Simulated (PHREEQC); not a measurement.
4.4 g of hydrous ferric oxide (600 m²/g; 0.2 weak and 0.005 strong sites per Fe, Dzombak-Morel constants, diffuse double layer) in 1 kg of water with 0.3 mol/kgw of an inert sodium salt and 0.0015 mol/kgw CdCl2, at 25 °C; the pH is set by adding NaOH or the inert anion's acid. Oxygen alone is held at its pressure in air (log pO2 = -0.68). CO2 from the air is kept out. Nothing may precipitate in this run.

The series has 13 steps of pH, from 4 to 10.

Equilibrium calculation in PHREEQC: ion-association model, wateq4f.dat.

Task: Near which pH is half of the Cd sorbed, and on which side is more sorbed?

Result: Near pH 6.6, with more sorbed at higher pH.

Task: At which pH does the surface charge pass through zero?

Result: Near pH 8.4.
